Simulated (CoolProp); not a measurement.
A single-stage vapour-compression cycle with the fluid: evaporating at 298.15 K (dew point), condensing at 351.15 K (bubble point), superheat 8 K, subcooling 2 K, compressor efficiency 0.6, no pressure losses. The same conditions are run with several fluids, on thermodynamics alone (safety and materials aside).

Values from CoolProp's reference Helmholtz-energy equation of state of each fluid (R1336mzz(E): Akasaka 2023; isobutane: Bücker 2006; R1224YDZ: Akasaka 2023; methanol: de Reuck 1993; R1234yf: Lemmon 2022; R245fa: Akasaka 2015).

```
fluid        cooling COP  pressure ratio  discharge temperature (K)  refrigerating effect (kJ/kg)  volumetric capacity (kJ/m³)
-----------  -----------  --------------  -------------------------  ----------------------------  ---------------------------
R1336mzz(E)         2.36            4.68                      360.5                          85.3                         1140
isobutane           2.44            3.68                      365.2                           209                         1840
R1224YDZ            2.57            4.75                      366.2                           109                          995
methanol            2.88            9.93                      524.1                          1050                          228
R1234yf             1.98            3.54                      366.6                          74.6                         2690
R245fa              2.59            5.05                      367.9                           128                         1050
```
